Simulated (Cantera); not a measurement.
A closed system holds: 1 mol CH₂F₂, 9.2 mol H₂, 0.34 mol HCl, equilibrated at 1223.15 K and 0.00975 Torr.

These are equilibrium values from Cantera (NASA tables, ideal gas, pure condensed phases), not measurements of a reactor. Candidate condensed phases: C, C₆H₆, C₇H₈, C₈H₁₈; 118 gas species. Rates play no part.

Base state: H₂ 0.797, HF 0.173, HCl 0.0295, H 7.47e-5 (mole fractions); condensed: C(graphite).

**Question.** What changes in the equilibrium state with this change: CH₂F₂ replaced by CHF₃?

**Answer.** 
```csv
species,before,after
H₂,0.797,0.711
HF,0.173,0.260
HCl,0.0295,0.0295
H,7.47e-5,7.05e-5
"C(graphite), mol",1.000,1.000
```

**Question.** What changes in the equilibrium state with this change: pressure from 0.00975 Torr to 563 Torr?

**Answer.** 
| species | before | after |
|---|---|---|
| H₂ | 0.797 | 0.790 |
| HF | 0.173 | 0.174 |
| HCl | 0.0295 | 0.0296 |
| CH₄ | 1.10e-7 | 0.00623 |
| H | 7.47e-5 | 3.09e-7 |
| C(graphite), mol | 1.000 | 0.929 |
